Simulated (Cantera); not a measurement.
Standard-state values (1 bar) from the NASA 1993 polynomials, evaluated with Cantera. Values are per mole of reaction as written; species without (g) are pure solids or liquids, kept so even where they would boil at 1 bar.

Mg + N2O(g) → MgO + 2 N(g), with ΔH° = 262.5 kJ and ΔS° = 81.1 J/K at 300 K.

Question: How far is the shortcut ΔG° ≈ ΔH°(300 K) − T·ΔS°(300 K) from the full temperature-dependent value at 598, 648, 698, 748, 798, 848 K?

Answer: 
```
T (K)  shortcut (kJ)  full (kJ)  difference (kJ)  difference in log10 K
-----  -------------  ---------  ---------------  ---------------------
598            214.0      212.3              1.7                  -0.15
648            210.0      207.7              2.2                  -0.18
698            205.9      203.1              2.8                  -0.21
748            201.9      198.4              3.4                  -0.24
798            197.8      193.8              4.1                  -0.27
848            193.8      189.0              4.7                  -0.29
```
The shortcut ignores the heat-capacity change of the reaction.
